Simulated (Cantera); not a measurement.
A Cantera script and its output.

```python
import numpy as np
import cantera as ct

gas = ct.Solution("gri30.yaml")
gas.TPX = 500, 1000000, {'C2H6': 1, 'O2': 5.93, 'N2': 22.3}
inlet = ct.Reservoir(gas, clone=True)
gas.equilibrate("HP")  # start burning
reactor = ct.IdealGasConstPressureReactor(gas, energy="on", clone=False)
exhaust = ct.Reservoir(gas, clone=True)
tau = [0.043, 0.02, 0.0088, 0.004, 0.0018, 0.00081, 0.00037, 0.00017, 7.5e-05, 3.4e-05][0]
for a, b in ((inlet, reactor), (reactor, exhaust)):
    ct.MassFlowController(a, b, mdot=lambda t: reactor.mass / tau)
net = ct.ReactorNet([reactor])
show = ['C2H6', 'O2', 'CH4', 'CO2', 'H2']

rows = []
print(f"{'tau/s':>10s}{'T/K':>9s}" + "".join(f"{s:>11s}" for s in show))
for tau in [0.043, 0.02, 0.0088, 0.004, 0.0018, 0.00081, 0.00037, 0.00017, 7.5e-05, 3.4e-05]:
    net.initial_time = 0.0
    net.advance(30 * tau)
    before = gas.X
    net.advance(40 * tau)
    drift = np.max(np.abs(gas.X - before) / (gas.X + 1e-9))
    rows.append([gas.T, *gas[show].X, drift])
    print(f"{tau:10.3e}{gas.T:9.1f}" + "".join(f"{x:11.3e}" for x in gas[show].X))
```

It prints:

```
     tau/s      T/K       C2H6         O2        CH4        CO2         H2
 4.300e-02   1834.9  7.949e-07  8.168e-02  2.558e-07  6.709e-02  1.863e-05
 2.000e-02   1833.5  1.490e-06  8.172e-02  3.736e-07  6.697e-02  2.744e-05
 8.800e-03   1831.0  2.816e-06  8.181e-02  5.279e-07  6.674e-02  4.390e-05
 4.000e-03   1827.0  5.070e-06  8.195e-02  7.382e-07  6.637e-02  7.088e-05
 1.800e-03   1820.4  9.098e-06  8.224e-02  1.105e-06  6.571e-02  1.166e-04
 8.100e-04   1809.4  1.640e-05  8.277e-02  1.867e-06  6.455e-02  1.925e-04
 3.700e-04   1791.0  3.015e-05  8.379e-02  3.711e-06  6.250e-02  3.156e-04
 1.700e-04   1757.1  6.044e-05  8.588e-02  9.515e-06  5.854e-02  5.249e-04
 7.500e-05    500.0  3.421e-02  2.029e-01 -1.651e-17 -1.796e-15 -1.651e-16
 3.400e-05    500.0  3.421e-02  2.029e-01  3.347e-19  3.639e-17  3.346e-18
```

Model: GRI-Mech 3.0 (53 species, 325 reactions), integrated in Cantera.
